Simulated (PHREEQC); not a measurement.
PHREEQC input (ion-association model, wateq4f.dat):

```
SOLUTION_SPECIES
  PO4-3 + 3H+ = H3PO4  # constants of phreeqc.dat
    -log_k 21.721
    -delta_h -10.1 kJ
SOLUTION 1
  temp 25
  units mol/kgw
  pH 7 charge
  P 2e-05
  Na 0.0001
  S(6) 4.3e-05
  Ni 4.3e-05
END
```

Output:

```
Initial solution 1.

-----------------------------Solution composition------------------------------

	Elements           Molality       Moles

	Na                1.000e-04   1.000e-04
	Ni                4.300e-05   4.300e-05
	P                 2.000e-05   2.000e-05
	S(6)              4.300e-05   4.300e-05

----------------------------Description of solution----------------------------

                                       pH  =   9.401      Charge balance
                                       pe  =   4.000
                        Activity of water  =   1.000
                 Ionic strength (mol/kgw)  =   2.364e-04
                       Mass of water (kg)  =   1.000e+00
                 Total alkalinity (eq/kg)  =   8.000e-05
                       Temperature (°C)  =  25.00
                  Electrical balance (eq)  =  -1.898e-15
 Percent error, 100*(Cat-|An|)/(Cat+|An|)  =  -0.00
                               Iterations  =  10
                                  Total H  = 1.110125e+02
                                  Total O  = 5.550653e+01

----------------------------Distribution of species----------------------------

                                               Log       Log       Log    mole V
   Species          Molality    Activity  Molality  Activity     Gamma  cm³/mol

   OH-             2.565e-05   2.520e-05    -4.591    -4.599    -0.008     (0)
   H+              4.041e-10   3.972e-10    -9.393    -9.401    -0.008      0.00
   H2O             5.551e+01   1.000e+00     1.744    -0.000     0.000     18.07
H(0)          2.234e-30
   H2              1.117e-30   1.117e-30   -29.952   -29.952     0.000     (0)
Na            1.000e-04
   Na+             9.998e-05   9.823e-05    -4.000    -4.008    -0.008     (0)
   NaSO4-          1.999e-08   1.965e-08    -7.699    -7.707    -0.008     (0)
   NaHPO4-         3.606e-09   3.543e-09    -8.443    -8.451    -0.008     (0)
Ni            4.300e-05
   Ni+2            2.214e-05   2.062e-05    -4.655    -4.686    -0.031     (0)
   Ni(OH)2         1.307e-05   1.307e-05    -4.884    -4.884     0.000     (0)
   NiOH+           7.295e-06   7.167e-06    -5.137    -5.145    -0.008     (0)
   Ni(OH)3-        3.350e-07   3.291e-07    -6.475    -6.483    -0.008     (0)
   NiSO4           1.605e-07   1.605e-07    -6.795    -6.795     0.000     (0)
   Ni(SO4)2-2      3.692e-13   3.439e-13   -12.433   -12.464    -0.031     (0)
O(0)          6.682e-33
   O2              3.341e-33   3.341e-33   -32.476   -32.476     0.000     (0)
P             2.000e-05
   HPO4-2          1.985e-05   1.850e-05    -4.702    -4.733    -0.031     (0)
   H2PO4-          1.205e-07   1.184e-07    -6.919    -6.927    -0.008     (0)
   PO4-3           2.460e-08   2.100e-08    -7.609    -7.678    -0.069     (0)
   NaHPO4-         3.606e-09   3.543e-09    -8.443    -8.451    -0.008     (0)
   H3PO4           6.922e-15   6.922e-15   -14.160   -14.160     0.000     (0)
S(6)          4.300e-05
   SO4-2           4.282e-05   3.991e-05    -4.368    -4.399    -0.031     (0)
   NiSO4           1.605e-07   1.605e-07    -6.795    -6.795     0.000     (0)
   NaSO4-          1.999e-08   1.965e-08    -7.699    -7.707    -0.008     (0)
   HSO4-           1.569e-12   1.541e-12   -11.804   -11.812    -0.008     (0)
   Ni(SO4)2-2      3.692e-13   3.439e-13   -12.433   -12.464    -0.031     (0)

------------------------------Saturation indices-------------------------------

  Phase               SI** log IAP   log K(298 K,   1 atm)

  Bunsenite         1.67     14.12   12.45  NiO
  H2(g)           -26.80    -29.95   -3.15  H2
  H2O(g)           -1.51     -0.00    1.51  H2O
  Mirabilite      -11.30    -12.41   -1.11  Na2SO4:10H2O
  Morenosite       -6.72     -9.08   -2.36  NiSO4:7H2O
  Ni(OH)2           3.32     14.12   10.80  Ni(OH)2
  Ni3(PO4)2         1.89    -29.41  -31.30  Ni3(PO4)2
  Ni4(OH)6SO4       1.26     33.26   32.00  Ni4(OH)6SO4
  O2(g)           -29.58    -32.48   -2.89  O2
  Retgersite       -7.04     -9.08   -2.04  NiSO4:6H2O
  Thenardite      -12.24    -12.41   -0.18  Na2SO4

**For a gas, SI = log10(fugacity). Fugacity = pressure * phi / 1 atm.
  For ideal gases, phi = 1.
```

Precipitation was switched off in this run. The solution is supersaturated, for example in Ni(OH)2, Ni3(PO4)2, so a real one may precipitate; this is no full list. H3PO4, which wateq4f.dat lacks, is added to it with the constant of phreeqc.dat. The database has no phosphate complexes of Ni. Rows of some solids may be left out of the saturation table. The pe isn't typed and stays at its default of 4, so the indices of metals, sulfur and redox gases mean little.
